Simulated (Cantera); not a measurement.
Input: 1 mol TiN, 18 mol HCl, 3.4 mol H2, at 1302 °C and 1.00 Torr.

Method: chemical equilibrium by Gibbs-energy minimisation in Cantera with the NASA 1993 tables (ideal gas, pure condensed phases). Candidate condensed phases: NH4Cl, Ti, TiCl2, TiCl3, TiCl4, TiN; 17 gas species. The tables' values for TiCl2 are old estimates; treat these amounts as uncertain. The numbers say what is thermodynamically allowed, not how fast it happens.

Question: What is the equilibrium state?

Answer: 
```
Quantity                                 Value
-----------------------------------  ---------
x(HCl)                                   0.697
x(H2)                                    0.231
x(TiCl3)                                0.0415
x(N2)                                   0.0234
x(TiCl4)                               0.00425
x(Cl)                                  0.00131
x(TiCl2)                               0.00106
x(H)                                  0.000547
gas amount                           21.39 mol
log10 activity of Ti(β) (absent)         -5.31
log10 activity of TiCl4(l) (absent)      -7.22
```
